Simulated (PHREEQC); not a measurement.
1 mol of Quartz (SiO2) reacts with 1 kg of water at 80 °C by the database's rate law, with 1.9 m² per mol, salt factor 1. O2 is buffered at 0.21 atm. The system is closed to CO2. Nothing may precipitate in this run.

Base run: PHREEQC, ion-association model, phreeqc.dat. Each further column changes one thing. The table gives dissolved Si (mol/kgw).

```tsv
time (s)	base	surface area ten times larger	temperature from 80 to 95 °C
500000	5.48e-6	5.22e-5	1.89e-5
792000	8.65e-6	8.01e-5	2.98e-5
1260000	1.37e-5	0.000121	4.68e-5
3150000	3.35e-5	0.000251	0.000111
5000000	5.22e-5	0.000335	0.000168
7920000	8.01e-5	0.000416	0.000248
1.99e7	0.000178	0.000499	0.000470
3.15e7	0.000251	0.000505	0.000584
5.00e7	0.000335	0.000505	0.000667
7.92e7	0.000416	0.000505	0.000705
1.26e8	0.000473	0.000505	0.000715
3.15e8	0.000505	0.000505	0.000716
5.00e8	0.000505	0.000505	0.000716
```

Constants without temperature data keep their 25 °C values here.
